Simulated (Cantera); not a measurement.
# Reactions in the system H-Nb-O

Cantera with NASA thermochemical tables; ideal gases at 1 bar, condensed phases pure. Values are per mole of reaction as written; species without (g) are pure solids or liquids, kept so even where they would boil at 1 bar. NbO: taken at fixed stoichiometry.

2 Nb + 5 H₂O(g) ⇌ Nb₂O₅ + 5 H₂(g)

| T (K) | ΔH° (kJ) | ΔS° (J/K) | ΔG° (kJ) | log10 K |
|---|---|---|---|---|
| 2123 | -467.5 | -38.5 | -385.6 | 9.49 |
| 2148 | -465.4 | -37.6 | -384.7 | 9.35 |
| 2173 | -463.3 | -36.6 | -383.8 | 9.22 |
| 2198 | -461.3 | -35.7 | -382.9 | 9.10 |
| 2223 | -459.3 | -34.8 | -382.0 | 8.98 |

H₂(g) + 2 NbO ⇌ H₂O₂(g) + 2 Nb

| T (K) | ΔH° (kJ) | ΔS° (J/K) | ΔG° (kJ) | log10 K | condensed phases |
|---|---|---|---|---|---|
| 2123 | 674.2 | 51.8 | 564.2 | -13.88 | NbO(s), Nb(s) |
| 2148 | 673.8 | 51.6 | 562.9 | -13.69 | NbO(s), Nb(s) |
| 2173 | 673.4 | 51.5 | 561.6 | -13.50 | NbO(s), Nb(s) |
| 2198 | 673.1 | 51.3 | 560.3 | -13.32 | NbO(s), Nb(s) |
| 2223 | 502.0 | -26.1 | 560.0 | -13.16 | NbO(l), Nb(s) |
